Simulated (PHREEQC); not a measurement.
PHREEQC input (ion-association model, wateq4f.dat):

```
SOLUTION 1
  temp 14
  units mmol/kgw
  pH 7 charge
  As(5) 4.1
  S(6) 5.4
END
```

Output (species under 1e-10 mol/kgw left out):

```
Initial solution 1.

-----------------------------Solution composition------------------------------

	Elements           Molality       Moles

	As(5)             4.100e-03   4.100e-03
	S(6)              5.400e-03   5.400e-03

----------------------------Description of solution----------------------------

                                       pH  =   2.020      Charge balance
                                       pe  =   4.000
                        Activity of water  =   1.000
                 Ionic strength (mol/kgw)  =   1.412e-02
                       Mass of water (kg)  =   1.000e+00
                 Total alkalinity (eq/kg)  =  -1.490e-02
                       Temperature (°C)  =  14.00
                  Electrical balance (eq)  =  -9.496e-13
 Percent error, 100*(Cat-|An|)/(Cat+|An|)  =  -0.00
                               Iterations  =   9
                                  Total H  = 1.110355e+02
                                  Total O  = 5.554422e+01

----------------------------Distribution of species----------------------------

                                               Log       Log       Log    mole V
   Species          Molality    Activity  Molality  Activity     Gamma  cm³/mol

   H+              1.057e-02   9.553e-03    -1.976    -2.020    -0.044      0.00
   H2O             5.551e+01   9.997e-01     1.744    -0.000     0.000     18.03
As(5)         4.100e-03
   H3AsO4          2.469e-03   2.477e-03    -2.607    -2.606     0.001     (0)
   H2AsO4-         1.631e-03   1.450e-03    -2.788    -2.839    -0.051     (0)
   HAsO4-2         1.599e-08   9.989e-09    -7.796    -8.000    -0.204     (0)
S(6)          5.400e-03
   SO4-2           3.543e-03   2.236e-03    -2.451    -2.651    -0.200     (0)
   HSO4-           1.857e-03   1.652e-03    -2.731    -2.782    -0.051     (0)

------------------------------Saturation indices-------------------------------

  Phase               SI** log IAP   log K(287 K,   1 atm)

  As2O5(cr)       -13.65     -5.21    8.44  As2O5
  H2(g)           -12.04    -15.14   -3.10  H2
  H2O(g)           -1.81     -0.00    1.81  H2O
  O2(g)           -62.98    -65.79   -2.80  O2

**For a gas, SI = log10(fugacity). Fugacity = pressure * phi / 1 atm.
  For ideal gases, phi = 1.
```

This is a speciation only: nothing precipitates in the calculation. Away from 25 °C the constants follow the database's enthalpies or fits; those with neither stay at their 25 °C values. Rows of some solids may be left out of the saturation table. The pe isn't typed and stays at its default of 4, so the indices of metals, sulfur and redox gases mean little. Solids whose constants lack an enthalpy keep their 25 °C log K in the table.
